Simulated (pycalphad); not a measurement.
# Effect of Mn content in Si-Mn

All values are pycalphad results on the COST 507 light-alloy database (1999) (1 atm), not direct measurements. The database dates from 1999; later assessments differ in places, in temperatures and in the compounds included. Amounts are mole fractions of atoms. Diffusion is slow at the low end, where real alloys seldom reach equilibrium.

| alloy | liquidus (°C) | first solid | solidus (°C) | phases at 277 °C |
|---|---|---|---|---|
| Si-18.21Mn (wt.%) | 1359 | diamond (Si) | 1144 | diamond (Si) 0.72, MN11SI19 0.28 |
| Si-33.46Mn (wt.%) | 1290 | diamond (Si) | 1144 | MN11SI19 0.56, diamond (Si) 0.44 |
| Si-46.39Mn (wt.%) | 1175 | diamond (Si) | 1144 | MN11SI19 0.84, diamond (Si) 0.16 |
| Si-57.51Mn (wt.%) | 1215 | MNSI | 1150 | MN11SI19 0.68, MNSI 0.32 |

Database names, with the compositions (at.%) that they take in these runs: MN11SI19: Si 63 Mn 37; MNSI: Si 50 Mn 50.
